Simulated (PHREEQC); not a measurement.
Consider water at 20 °C with 0.033 mol/kgw BaCl2, 0.00093 mol/kgw NaF and 0.031 mol/kgw NaCl. Closed to the air; pH follows from the charge balance.

Model: ion-association model, wateq4f.dat, run in PHREEQC.

Problem. Give the saturation index SI = log(IAP/K) of Halite (NaCl), BaF2 (BaF2), before anything precipitates. Which could form?

Solution. Halite -4.32; BaF2 -2.50. All of them are undersaturated. (pH 7.17.)
